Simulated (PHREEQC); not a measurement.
Part of a PHREEQC output (ion-association model, phreeqc.dat) (species under 1e-09 mol/kgw left out):

```
Initial solution 1.

-----------------------------Solution composition------------------------------

	Elements           Molality       Moles

	F                 5.986e-02   5.986e-02
	N(-3)             8.600e-04   8.600e-04
	P                 8.030e-02   8.030e-02

----------------------------Description of solution----------------------------

                                       pH  =   1.751      Charge balance
                                       pe  =   4.000
    Specific Conductance (µS/cm,  57°C)  = 12799
                        Density (g/cm³)  =   0.98937
                               Volume (L)  =   1.01992
                        Activity of water  =   0.997
                 Ionic strength (mol/kgw)  =   2.097e-02
                       Mass of water (kg)  =   1.000e+00
                 Total alkalinity (eq/kg)  =  -1.393e-01
                       Temperature (°C)  =  57.00
                  Electrical balance (eq)  =  -5.571e-17
 Percent error, 100*(Cat-|An|)/(Cat+|An|)  =  -0.00
                               Iterations  =  10
                                  Total H  = 1.113158e+02
                                  Total O  = 5.582742e+01

----------------------------Distribution of species----------------------------

                                               Log       Log       Log    mole V
   Species          Molality    Activity  Molality  Activity     Gamma  cm³/mol

   H+              2.011e-02   1.773e-02    -1.697    -1.751    -0.055      0.00
   H2O             5.551e+01   9.973e-01     1.744    -0.001     0.000     18.30
F             5.986e-02
   HF              5.777e-02   5.805e-02    -1.238    -1.236     0.002     13.50
   F-              1.384e-03   1.186e-03    -2.859    -2.926    -0.067     -1.56
   HF2-            3.509e-04   3.020e-04    -3.455    -3.520    -0.065     22.76
N(-3)         8.600e-04
   NH4+            8.600e-04   7.319e-04    -3.066    -3.136    -0.070     18.38
P             8.030e-02
   H3PO4           6.107e-02   6.137e-02    -1.214    -1.212     0.002     48.60
   H2PO4-          1.923e-02   1.666e-02    -1.716    -1.778    -0.062     32.46
   HPO4-2          1.229e-07   6.862e-08    -6.911    -7.164    -0.253      5.50

------------------------------Saturation indices-------------------------------

  Phase               SI** log IAP   log K(330 K,   1 atm)

  H2(g)           -11.64    -14.78   -3.14  H2
  H2O(g)           -0.77     -0.00    0.77  H2O
  NH3(g)          -10.95     -9.75    1.21  NH3
  O2(g)           -50.45    -53.50   -3.06  O2

**For a gas, SI = log10(fugacity). Fugacity = pressure * phi / 1 atm.
  For ideal gases, phi = 1.
```

Question: What share of the P does its main species hold, and what mean charge does dissolved P carry?

Answer: H3PO4 holds 76 % of the P; over all its species the charge per P is -0.24.

No solid was allowed to form. Constants without temperature data keep their 25 °C values here. Rows of some solids may be left out of the saturation table. The pe isn't typed and stays at its default of 4, so the indices of metals, sulfur and redox gases mean little. Solids whose constants lack an enthalpy keep their 25 °C log K in the table.
